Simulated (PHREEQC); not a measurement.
Part of a PHREEQC output (ion-association model, wateq4f.dat) (species under 1e-09 mol/kgw left out):

```
Initial solution 1.

-----------------------------Solution composition------------------------------

	Elements           Molality       Moles

	Cl                2.080e-01   2.080e-01
	N(5)              2.200e-02   2.200e-02
	Na                9.400e-02   9.400e-02
	Ni                1.150e-01   1.150e-01
	S(6)              4.700e-02   4.700e-02

----------------------------Description of solution----------------------------

                                       pH  =   5.838      Charge balance
                                       pe  =   4.000
                        Activity of water  =   0.992
                 Ionic strength (mol/kgw)  =   3.647e-01
                       Mass of water (kg)  =   1.000e+00
                 Total alkalinity (eq/kg)  =   3.508e-17
                       Temperature (°C)  =  25.00
                  Electrical balance (eq)  =  -3.413e-14
 Percent error, 100*(Cat-|An|)/(Cat+|An|)  =  -0.00
                               Iterations  =   7
                                  Total H  = 1.110124e+02
                                  Total O  = 5.576022e+01

----------------------------Distribution of species----------------------------

                                               Log       Log       Log    mole V
   Species          Molality    Activity  Molality  Activity     Gamma  cm³/mol

   H+              1.873e-06   1.452e-06    -5.727    -5.838    -0.111      0.00
   OH-             1.040e-08   6.843e-09    -7.983    -8.165    -0.182     (0)
   H2O             5.551e+01   9.924e-01     1.744    -0.003     0.000     18.07
Cl            2.080e-01
   Cl-             1.917e-01   1.277e-01    -0.717    -0.894    -0.176     (0)
   NiCl+           1.003e-02   7.329e-03    -1.999    -2.135    -0.136     (0)
   NiCl2           3.126e-03   3.400e-03    -2.505    -2.469     0.036     (0)
N(5)          2.200e-02
   NO3-            2.200e-02   1.410e-02    -1.658    -1.851    -0.193     (0)
Na            9.400e-02
   Na+             9.154e-02   6.565e-02    -1.038    -1.183    -0.144     (0)
   NaSO4-          2.457e-03   1.745e-03    -2.610    -2.758    -0.149     (0)
Ni            1.150e-01
   Ni+2            8.010e-02   2.284e-02    -1.096    -1.641    -0.545     (0)
   NiSO4           2.171e-02   2.362e-02    -1.663    -1.627     0.036     (0)
   NiCl+           1.003e-02   7.329e-03    -1.999    -2.135    -0.136     (0)
   NiCl2           3.126e-03   3.400e-03    -2.505    -2.469     0.036     (0)
   Ni(SO4)2-2      2.358e-05   6.725e-06    -4.627    -5.172    -0.545     (0)
   NiOH+           2.949e-06   2.155e-06    -5.530    -5.667    -0.136     (0)
S(6)          4.700e-02
   SO4-2           2.278e-02   5.302e-03    -1.642    -2.276    -0.633     (0)
   NiSO4           2.171e-02   2.362e-02    -1.663    -1.627     0.036     (0)
   NaSO4-          2.457e-03   1.745e-03    -2.610    -2.758    -0.149     (0)
   Ni(SO4)2-2      2.358e-05   6.725e-06    -4.627    -5.172    -0.545     (0)
   HSO4-           1.089e-06   7.485e-07    -5.963    -6.126    -0.163     (0)

------------------------------Saturation indices-------------------------------

  Phase               SI** log IAP   log K(298 K,   1 atm)

  Bunsenite        -2.42     10.03   12.45  NiO
  H2(g)           -19.68    -22.83   -3.15  H2
  H2O(g)           -1.51     -0.00    1.51  H2O
  Halite           -3.66     -2.08    1.58  NaCl
  Mirabilite       -3.56     -4.67   -1.11  Na2SO4:10H2O
  Morenosite       -1.58     -3.94   -2.36  NiSO4:7H2O
  Ni(OH)2          -0.77     10.03   10.80  Ni(OH)2
  Ni4(OH)6SO4      -5.83     26.17   32.00  Ni4(OH)6SO4
  O2(g)           -43.84    -46.73   -2.89  O2
  Retgersite       -1.90     -3.94   -2.04  NiSO4:6H2O
  Thenardite       -4.46     -4.64   -0.18  Na2SO4

**For a gas, SI = log10(fugacity). Fugacity = pressure * phi / 1 atm.
  For ideal gases, phi = 1.
```

### Question
What share of the Ni does its main species hold, and what mean charge does dissolved Ni carry?

### Answer
Ni+2 holds 70 % of the Ni; over all its species the charge per Ni is 1.48.

No solid was allowed to form. Species that the database lacks are ignored. Rows of some solids may be left out of the saturation table. The pe isn't typed and stays at its default of 4, so the indices of metals, sulfur and redox gases mean little.
